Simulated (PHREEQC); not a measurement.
Part of a PHREEQC output (ion-association model, phreeqc.dat) (species under 1e-09 mol/kgw left out):

```
Initial solution 1.

-----------------------------Solution composition------------------------------

	Elements           Molality       Moles

	Cl                1.300e-04   1.300e-04
	Cu(2)             3.700e-03   3.700e-03
	K                 1.300e-04   1.300e-04
	N(5)              7.400e-03   7.400e-03
	S(6)              8.300e-03   8.300e-03

----------------------------Description of solution----------------------------

                                       pH  =   1.922      Charge balance
                                       pe  =   4.000
    Specific Conductance (µS/cm,  20°C)  = 5101
                        Density (g/cm³)  =   0.99938
                               Volume (L)  =   1.00214
                        Activity of water  =   0.999
                 Ionic strength (mol/kgw)  =   2.697e-02
                       Mass of water (kg)  =   1.000e+00
                 Total alkalinity (eq/kg)  =  -1.660e-02
                       Temperature (°C)  =  20.00
                  Electrical balance (eq)  =   1.055e-13
 Percent error, 100*(Cat-|An|)/(Cat+|An|)  =   0.00
                               Iterations  =   9
                                  Total H  = 1.110290e+02
                                  Total O  = 5.556162e+01

----------------------------Distribution of species----------------------------

                                               Log       Log       Log    mole V
   Species          Molality    Activity  Molality  Activity     Gamma  cm³/mol

   H+              1.360e-02   1.195e-02    -1.867    -1.922    -0.056      0.00
   H2O             5.551e+01   9.994e-01     1.744    -0.000     0.000     18.05
Cl            1.300e-04
   Cl-             1.296e-04   1.105e-04    -3.888    -3.957    -0.069     18.03
   CuCl+           4.433e-07   3.787e-07    -6.353    -6.422    -0.068      2.15
Cu(2)         3.700e-03
   Cu+2            2.912e-03   1.633e-03    -2.536    -2.787    -0.251    -26.22
   CuSO4           7.876e-04   7.925e-04    -3.104    -3.101     0.003     12.42
   CuCl+           4.433e-07   3.787e-07    -6.353    -6.422    -0.068      2.15
   CuOH+           1.598e-09   1.365e-09    -8.796    -8.865    -0.068     (0)
K             1.300e-04
   K+              1.280e-04   1.091e-04    -3.893    -3.962    -0.069      8.95
   KSO4-           2.002e-06   1.726e-06    -5.699    -5.763    -0.064     34.08
N(5)          7.400e-03
   NO3-            7.400e-03   6.276e-03    -2.131    -2.202    -0.072     29.10
S(6)          8.300e-03
   SO4-2           4.509e-03   2.461e-03    -2.346    -2.609    -0.263     14.28
   HSO4-           3.002e-03   2.571e-03    -2.523    -2.590    -0.067     40.03
   CuSO4           7.876e-04   7.925e-04    -3.104    -3.101     0.003     12.42
   KSO4-           2.002e-06   1.726e-06    -5.699    -5.763    -0.064     34.08

------------------------------Saturation indices-------------------------------

  Phase               SI** log IAP   log K(293 K,   1 atm)

  H2(g)           -11.88    -14.97   -3.09  H2
  H2O(g)           -1.63     -0.00    1.63  H2O
  O2(g)           -61.22    -64.08   -2.85  O2
  Sylvite          -8.79     -7.92    0.87  KCl

**For a gas, SI = log10(fugacity). Fugacity = pressure * phi / 1 atm.
  For ideal gases, phi = 1.
```

What share of the K does its main species hold, and what mean charge does dissolved K carry?

K+ holds 98 % of the K; over all its species the charge per K is 0.97.

No solid was allowed to form. Rows of some solids may be left out of the saturation table. The pe isn't typed and stays at its default of 4, so the indices of metals, sulfur and redox gases mean little.
